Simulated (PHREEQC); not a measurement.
Synthetic water in mmol/kgw, 80 °C, pH 6.73, pe 0:

```tsv
constituent	mmol/kgw
Na	0.395
K	0.56
Ca	0.2
Mg	0.0016
Cl	0.218
S(6)	0.103
Alkalinity (meq/kgw)	0.961
Ba	0.019
Si	0.00753
Sr	0.000514
N(-3)	0.00676
Br	0.00331
```

Valence states are taken as typed.

Computed with PHREEQC (ion-association model, phreeqc.dat).

Q: The ionic strength comes out as 0.00169 mol/kgw. What activity coefficients do OH-, Na+, NH4+, HCO3-, Ba+2 get?

A: OH- 0.95, Na+ 0.95, NH4+ 0.95, HCO3- 0.95, Ba+2 0.81.

This is a speciation only: nothing precipitates in the calculation. The solution is supersaturated, for example in Barite, so a real one may precipitate; this is no full list. Complexes and solids missing from the database can't appear. At this temperature some constants are extrapolated from 25 °C, and those without enthalpy data are left unchanged.
